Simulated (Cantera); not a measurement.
A perfectly stirred reactor is fed with C₂H₄ : O₂ : N₂ = 0.0027 : 0.0023 : 1 (molar parts), at 5.10 bar; it is held at 1098 K, and followed from long to short residence time.

Model: GRI-Mech 3.0 (53 species, 325 reactions), integrated in Cantera. GRI-Mech 3.0 was tuned for natural gas; its chemistry of ethylene as a main component is partial and can be far from experiment.

x: mole fraction; the columns are a selection and need not sum to one.

```tsv
τ (s)	x C₂H₄	x O₂	x H₂	x CH₃	x CH₂
4.2	0.000582	9.21e-5	___	4.03e-7	1.66e-10
1.5	0.000723	0.000157	___	6.29e-7	3.20e-10
0.53	0.000903	0.000270	___	9.72e-7	5.57e-10
0.19	0.00111	0.000449	___	1.46e-6	9.01e-10
0.068	0.00135	0.000703	___	2.13e-6	1.47e-9
0.024	0.00160	0.00102	___	3.01e-6	2.50e-9
0.0086	0.00187	0.00137	___	4.03e-6	4.15e-9
0.0031	0.00214	0.00171	___	5.05e-6	6.22e-9
0.0011	0.00239	0.00200	___	5.71e-6	7.56e-9
```

Problem. What belongs in the gaps?

Solution. 
- 4.2, x H₂: 0.00182
- 1.5, x H₂: 0.00165
- 0.53, x H₂: 0.00144
- 0.19, x H₂: 0.00120
- 0.068, x H₂: 0.000945
- 0.024, x H₂: 0.000692
- 0.0086, x H₂: 0.000460
- 0.0031, x H₂: 0.000262
- 0.0011, x H₂: 0.000114
